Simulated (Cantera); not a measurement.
What does this Cantera script print?

```python
import numpy as np
import cantera as ct

gas_names = """
    C CN CO CO2 C2 CCN CNC C2N2 C2O C3 C3O2 C4 C4N2 C5 N NCO NO NO2 NO3 N2 N2O O O2 O3 Si SiC SiC2 SiN
    SiO SiO2 Si2 Si2C Si2N Si3
""".split()
cond_names = """
    C(gr) Si(cr) Si(L) SiC(b) SiO2(Lqz) SiO2(hqz) SiO2(L) Si2N2O(s) Si3N4(a)
""".split()


# ... load() reads the species with a 1 bar reference pressure and builds the phases ...
atoms = {
    'SiC': {'Si': 1, 'C': 1},
    'O2': {'O': 2},
    'N2': {'N': 2},
}
top_T = {'C(gr)': 4500, 'SiC(b)': 3050, 'Si2N2O(s)': 2100, 'Si3N4(a)': 2400}  # K; cautious upper limits of use, not melting points


# ... equilibrate(T, P, feed) seeds the gas with the atoms and calls Mixture.equilibrate('TP', solver="vcs", rtol=1e-11, max_steps=5000) ...
results = []
P = 0.1  # Pa
for T in [1800, 1825, 1850, 1875, 1900, 1925, 1950, 1975, 2000, 2025, 2050]:
    for m in [5.5, 8.2, 12, 18, 26, 39, 57, 84, 120, 180, 270, 400, 590]:
        feed = {'SiC': 1, 'O2': 0.005, 'N2': m}  # mol
        mix = equilibrate(T, P, feed)
        results.append((T, P, feed, dict(zip(mix.species_names, mix.species_moles))))

for T, P, feed, n in results:
    print(f"{T:7g} {feed['N2']:10.4g}  " + (" + ".join(c for c in cond_names if n.get(c, 0) > 1e-12) or "gas only"))
```

It prints:

```
   1800        5.5  C(gr) + SiC(b)
   1800        8.2  C(gr) + SiC(b)
   1800         12  C(gr)
   1800         18  C(gr)
   1800         26  C(gr)
   1800         39  C(gr)
   1800         57  C(gr)
   1800         84  C(gr)
   1800        120  C(gr)
   1800        180  C(gr)
   1800        270  C(gr)
   1800        400  C(gr)
   1800        590  C(gr)
   1825        5.5  C(gr) + SiC(b)
   1825        8.2  C(gr)
   1825         12  C(gr)
   1825         18  C(gr)
   1825         26  C(gr)
   1825         39  C(gr)
   1825         57  C(gr)
   1825         84  C(gr)
   1825        120  C(gr)
   1825        180  C(gr)
   1825        270  C(gr)
   1825        400  C(gr)
   1825        590  C(gr)
   1850        5.5  C(gr)
   1850        8.2  C(gr)
   1850         12  C(gr)
   1850         18  C(gr)
   1850         26  C(gr)
   1850         39  C(gr)
   1850         57  C(gr)
   1850         84  C(gr)
   1850        120  C(gr)
   1850        180  C(gr)
   1850        270  C(gr)
   1850        400  C(gr)
   1850        590  C(gr)
   1875        5.5  C(gr)
   1875        8.2  C(gr)
   1875         12  C(gr)
   1875         18  C(gr)
   1875         26  C(gr)
   1875         39  C(gr)
   1875         57  C(gr)
   1875         84  C(gr)
   1875        120  C(gr)
   1875        180  C(gr)
   1875        270  C(gr)
   1875        400  C(gr)
   1875        590  C(gr)
   1900        5.5  C(gr)
   1900        8.2  C(gr)
   1900         12  C(gr)
   1900         18  C(gr)
   1900         26  C(gr)
   1900         39  C(gr)
   1900         57  C(gr)
   1900         84  C(gr)
   1900        120  C(gr)
   1900        180  C(gr)
   1900        270  C(gr)
   1900        400  C(gr)
   1900        590  C(gr)
   1925        5.5  C(gr)
   1925        8.2  C(gr)
   1925         12  C(gr)
   1925         18  C(gr)
   1925         26  C(gr)
   1925         39  C(gr)
   1925         57  C(gr)
   1925         84  C(gr)
   1925        120  C(gr)
   1925        180  C(gr)
   1925        270  C(gr)
   1925        400  C(gr)
   1925        590  C(gr)
   1950        5.5  C(gr)
   1950        8.2  C(gr)
   1950         12  C(gr)
   1950         18  C(gr)
   1950         26  C(gr)
   1950         39  C(gr)
   1950         57  C(gr)
   1950         84  C(gr)
   1950        120  C(gr)
   1950        180  C(gr)
   1950        270  C(gr)
   1950        400  C(gr)
   1950        590  C(gr)
   1975        5.5  C(gr)
   1975        8.2  C(gr)
   1975         12  C(gr)
   1975         18  C(gr)
   1975         26  C(gr)
   1975         39  C(gr)
   1975         57  C(gr)
   1975         84  C(gr)
   1975        120  C(gr)
   1975        180  C(gr)
   1975        270  C(gr)
   1975        400  C(gr)
   1975        590  C(gr)
   2000        5.5  C(gr)
   2000        8.2  C(gr)
   2000         12  C(gr)
   2000         18  C(gr)
   2000         26  C(gr)
   2000         39  C(gr)
   2000         57  C(gr)
   2000         84  C(gr)
   2000        120  C(gr)
   2000        180  C(gr)
   2000        270  C(gr)
   2000        400  C(gr)
   2000        590  C(gr)
   2025        5.5  C(gr)
   2025        8.2  C(gr)
   2025         12  C(gr)
   2025         18  C(gr)
   2025         26  C(gr)
   2025         39  C(gr)
   2025         57  C(gr)
   2025         84  C(gr)
   2025        120  C(gr)
   2025        180  C(gr)
   2025        270  C(gr)
   2025        400  C(gr)
   2025        590  C(gr)
   2050        5.5  C(gr)
   2050        8.2  C(gr)
   2050         12  C(gr)
   2050         18  C(gr)
   2050         26  C(gr)
   2050         39  C(gr)
   2050         57  C(gr)
   2050         84  C(gr)
   2050        120  C(gr)
   2050        180  C(gr)
   2050        270  C(gr)
   2050        400  C(gr)
   2050        590  C(gr)
```

Equilibrium computed with Cantera from the NASA thermochemical tables; the gas is ideal and each condensed phase is pure.
